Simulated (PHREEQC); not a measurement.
Part of a PHREEQC output (ion-association model, phreeqc.dat) (species under 1e-09 mol/kgw left out):

```
Initial solution 1.

-----------------------------Solution composition------------------------------

	Elements           Molality       Moles

	Cl                3.640e-03   3.640e-03
	Fe(2)             4.800e-04   4.800e-04
	Mg                1.340e-03   1.340e-03
	Na                3.120e-03   3.120e-03
	S(6)              1.560e-03   1.560e-03

----------------------------Description of solution----------------------------

                                       pH  =   6.037      Charge balance
                                       pe  =   4.000
    Specific Conductance (µS/cm,  59°C)  = 1324
                        Density (g/cm³)  =   0.98405
                               Volume (L)  =   1.01662
                        Activity of water  =   1.000
                 Ionic strength (mol/kgw)  =   8.681e-03
                       Mass of water (kg)  =   1.000e+00
                 Total alkalinity (eq/kg)  =   1.915e-18
                       Temperature (°C)  =  59.00
                  Electrical balance (eq)  =   4.337e-17
 Percent error, 100*(Cat-|An|)/(Cat+|An|)  =   0.00
                               Iterations  =   5
                                  Total H  = 1.110124e+02
                                  Total O  = 5.551246e+01

----------------------------Distribution of species----------------------------

                                               Log       Log       Log    mole V
   Species          Molality    Activity  Molality  Activity     Gamma  cm³/mol

   H+              1.007e-06   9.192e-07    -5.997    -6.037    -0.040      0.00
   OH-             1.105e-07   9.946e-08    -6.957    -7.002    -0.046     -3.84
   H2O             5.551e+01   9.998e-01     1.744    -0.000     0.000     18.31
Cl            3.640e-03
   Cl-             3.639e-03   3.277e-03    -2.439    -2.485    -0.045     18.16
   FeCl+           1.386e-06   1.250e-06    -5.858    -5.903    -0.045     (0)
Fe(2)         4.800e-04
   Fe+2            4.097e-04   2.763e-04    -3.388    -3.559    -0.171    -20.58
   FeSO4           6.791e-05   6.804e-05    -4.168    -4.167     0.001     -4.98
   FeCl+           1.386e-06   1.250e-06    -5.858    -5.903    -0.045     (0)
   FeOH+           1.029e-06   9.296e-07    -5.988    -6.032    -0.044     (0)
Mg            1.340e-03
   Mg+2            1.052e-03   7.084e-04    -2.978    -3.150    -0.172    -22.88
   MgSO4           2.883e-04   2.889e-04    -3.540    -3.539     0.001      6.70
   MgOH+           4.852e-08   4.402e-08    -7.314    -7.356    -0.042     (0)
Na            3.120e-03
   Na+             3.105e-03   2.804e-03    -2.508    -2.552    -0.044     -0.21
   NaSO4-          1.494e-05   1.352e-05    -4.826    -4.869    -0.043     12.09
S(6)          1.560e-03
   SO4-2           1.189e-03   7.926e-04    -2.925    -3.101    -0.176     16.34
   MgSO4           2.883e-04   2.889e-04    -3.540    -3.539     0.001      6.70
   FeSO4           6.791e-05   6.804e-05    -4.168    -4.167     0.001     -4.98
   NaSO4-          1.494e-05   1.352e-05    -4.826    -4.869    -0.043     12.09
   HSO4-           1.801e-07   1.624e-07    -6.744    -6.789    -0.045     41.45

------------------------------Saturation indices-------------------------------

  Phase               SI** log IAP   log K(332 K,   1 atm)

  H2(g)           -20.22    -23.36   -3.14  H2
  H2O(g)           -0.73     -0.00    0.73  H2O
  Halite           -6.63     -5.04    1.59  NaCl
  Melanterite      -4.78     -6.66   -1.88  FeSO4:7H2O
  O2(g)           -32.76    -35.82   -3.06  O2

**For a gas, SI = log10(fugacity). Fugacity = pressure * phi / 1 atm.
  For ideal gases, phi = 1.
```

Q: What share of the Mg does its main species hold, and what mean charge does dissolved Mg carry?

A: Mg+2 holds 78 % of the Mg; over all its species the charge per Mg is 1.57.

Precipitation was switched off in this run. Species that the database lacks are ignored. Away from 25 °C the constants follow the database's enthalpies or fits; those with neither stay at their 25 °C values. Rows of some solids may be left out of the saturation table. The pe isn't typed and stays at its default of 4, so the indices of metals, sulfur and redox gases mean little. Solids whose constants lack an enthalpy keep their 25 °C log K in the table.
